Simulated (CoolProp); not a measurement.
A single-stage vapour-compression cycle with R1123: evaporating at 249.15 K (dew point), condensing at 297.15 K (bubble point), superheat 8 K, subcooling 5 K, compressor efficiency 0.65, no pressure losses. Each further row changes one setting.

Values from CoolProp's reference Helmholtz-energy equation of state, Akasaka 2020.

```tsv
case	cooling COP	pressure ratio	discharge temperature (K)	refrigerating effect (kJ/kg)	volumetric capacity (kJ/m³)
as stated	___	4.14	335.5	139	2960
evaporating temperature 254.15 K	3.02	3.48	331.6	142	3570
condensing temperature 292.15 K	3.01	3.65	328.2	147	3130
subcooling 10 K	2.73	4.14	335.5	147	3130
superheat 18 K	2.60	4.14	___	148	___
compressor efficiency 0.55	2.19	4.14	344.6	139	2960
```

Question: Complete the blanks.

Answer: 
- as stated, cooling COP: 2.58
- superheat 18 K, discharge temperature (K): 346.5
- superheat 18 K, volumetric capacity (kJ/m³): 2980
